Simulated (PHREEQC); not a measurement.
## Polishing slurry liquid: an equilibrium model

Solution (25 °C): 52 mmol/kgw TMAH, 4.6 mmol/kgw K2SO4 and 28 mmol/kgw KH2PO4. Closed to the air; pH follows from the charge balance.

Model: ion-association model, wateq4f.dat, run in PHREEQC.

Each row changes one thing in this solution. No solid was allowed to form.

```json
[
 {"case": "as made", "pH": "11.82", "ionic strength (mol/kgw)": "0.151", "HPO4-2 (mol/kgw)": "0.0127", "KSO4- (mol/kgw)": "0.000341", "KHPO4- (mol/kgw)": "0.000285", "H2PO4- (mol/kgw)": "1.34e-7"},
 {"case": "temperature from 25 to 35 °C", "pH": "11.60", "ionic strength (mol/kgw)": "0.146", "HPO4-2 (mol/kgw)": "0.0148", "KSO4- (mol/kgw)": "0.000394", "KHPO4- (mol/kgw)": "0.000329", "H2PO4- (mol/kgw)": "2.44e-7"},
 {"case": "TMAH from 0.052 to 0.0104 mol/kgw", "pH": "6.70", "ionic strength (mol/kgw)": "0.0611", "HPO4-2 (mol/kgw)": "0.0101", "KSO4- (mol/kgw)": "0.000452", "KHPO4- (mol/kgw)": "0.000307", "H2PO4- (mol/kgw)": "0.0176"},
 {"case": "temperature from 25 to 90 °C", "pH": "10.56", "ionic strength (mol/kgw)": "0.129", "HPO4-2 (mol/kgw)": "0.0226", "KSO4- (mol/kgw)": "0.000711", "KHPO4- (mol/kgw)": "0.000458", "H2PO4- (mol/kgw)": "2.96e-6"},
 {"case": "TMAH replaced by (CH3)4NCl at the same molality", "pH": "4.55", "ionic strength (mol/kgw)": "0.0931", "HPO4-2 (mol/kgw)": "0.000126", "KSO4- (mol/kgw)": "0.000402", "KHPO4- (mol/kgw)": "3.37e-6", "H2PO4- (mol/kgw)": "0.0278"},
 {"case": "temperature from 25 to 75 °C", "pH": "10.81", "ionic strength (mol/kgw)": "0.132", "HPO4-2 (mol/kgw)": "0.0212", "KSO4- (mol/kgw)": "0.000625", "KHPO4- (mol/kgw)": "0.000444", "H2PO4- (mol/kgw)": "1.70e-6"}
]
```

(CH3)4N+ isn't in the database: it is added as a free cation with an ion size of 4 Å. H3PO4, which wateq4f.dat lacks, is added to it with the constant of phreeqc.dat. Away from 25 °C the constants follow the database's enthalpies or fits; those with neither stay at their 25 °C values.
